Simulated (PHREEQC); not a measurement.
PHREEQC input (ion-association model, wateq4f.dat):

```
SOLUTION 1
  temp 26
  units mol/kgw
  pH 7 charge
  N(5) 0.158
  Cu(2) 0.079
  Cl 0.00022
  Na 0.00022
END
```

Output (species under 1e-12 mol/kgw left out):

```
Initial solution 1.

-----------------------------Solution composition------------------------------

	Elements           Molality       Moles

	Cl                2.200e-04   2.200e-04
	Cu(2)             7.900e-02   7.900e-02
	N(5)              1.580e-01   1.580e-01
	Na                2.200e-04   2.200e-04

----------------------------Description of solution----------------------------

                                       pH  =   4.258      Charge balance
                                       pe  =   4.000
                        Activity of water  =   0.996
                 Ionic strength (mol/kgw)  =   2.372e-01
                       Mass of water (kg)  =   1.000e+00
                 Total alkalinity (eq/kg)  =   2.389e-17
                       Temperature (°C)  =  26.00
                  Electrical balance (eq)  =   7.729e-17
 Percent error, 100*(Cat-|An|)/(Cat+|An|)  =   0.00
                               Iterations  =   9
                                  Total H  = 1.110126e+02
                                  Total O  = 5.598029e+01

----------------------------Distribution of species----------------------------

                                               Log       Log       Log    mole V
   Species          Molality    Activity  Molality  Activity     Gamma  cm³/mol

   H+              6.979e-05   5.519e-05    -4.156    -4.258    -0.102      0.00
   OH-             2.812e-10   1.948e-10    -9.551    -9.710    -0.159     (0)
   H2O             5.551e+01   9.960e-01     1.744    -0.002     0.000     18.07
Cl            2.200e-04
   Cl-             2.059e-04   1.438e-04    -3.686    -3.842    -0.156     (0)
   CuCl+           1.413e-05   9.962e-06    -4.850    -5.002    -0.152     (0)
   CuCl2           7.362e-10   7.775e-10    -9.133    -9.109     0.024     (0)
Cu(2)         7.900e-02
   Cu+2            7.892e-02   2.452e-02    -1.103    -1.611    -0.508     (0)
   Cu2(OH)2+2      3.160e-05   9.458e-06    -4.500    -5.024    -0.524     (0)
   CuCl+           1.413e-05   9.962e-06    -4.850    -5.002    -0.152     (0)
   CuOH+           6.274e-06   4.425e-06    -5.202    -5.354    -0.152     (0)
   Cu(OH)2         1.580e-07   1.668e-07    -6.801    -6.778     0.024     (0)
   CuCl2           7.362e-10   7.775e-10    -9.133    -9.109     0.024     (0)
N(5)          1.580e-01
   NO3-            1.580e-01   1.073e-01    -0.801    -0.969    -0.168     (0)
Na            2.200e-04
   Na+             2.200e-04   1.616e-04    -3.658    -3.791    -0.134     (0)

------------------------------Saturation indices-------------------------------

  Phase               SI** log IAP   log K(299 K,   1 atm)

  Atacamite        -1.59      5.71    7.29  Cu2(OH)3Cl
  Cu(OH)2          -1.70      6.90    8.60  Cu(OH)2
  Cu2(OH)3NO3      -0.62      8.58    9.20  Cu2(OH)3NO3
  H2(g)           -16.52    -19.67   -3.15  H2
  H2O(g)           -1.49     -0.00    1.48  H2O
  Halite           -9.22     -7.63    1.58  NaCl
  Melanothallite  -12.99     -9.30    3.70  CuCl2
  O2(g)           -49.82    -52.72   -2.90  O2
  Tenorite         -0.68      6.90    7.58  CuO

**For a gas, SI = log10(fugacity). Fugacity = pressure * phi / 1 atm.
  For ideal gases, phi = 1.
```

Precipitation was switched off in this run. Rows of some solids may be left out of the saturation table. The pe isn't typed and stays at its default of 4, so the indices of metals, sulfur and redox gases mean little.
